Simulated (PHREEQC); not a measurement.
Consider water at 25 °C with 0.04 mol SrCl2, 0.0007 mol Na2SO4 and 0.003 mol KCl per kg of water. Closed to the air; pH follows from the charge balance.

Equilibrium calculation in PHREEQC: ion-association model, phreeqc.dat.

**Question.** The ionic strength comes out as 0.124 mol/kgw. What activity coefficients do K+, SO4-2, Na+, Sr+2, Cl- get?

**Answer.** K+ 0.75, SO4-2 0.35, Na+ 0.77, Sr+2 0.37, Cl- 0.75.

This is a speciation only: nothing precipitates in the calculation. Examples of supersaturated solids here: Celestite. Others may be too. Complexes and solids missing from the database can't appear.
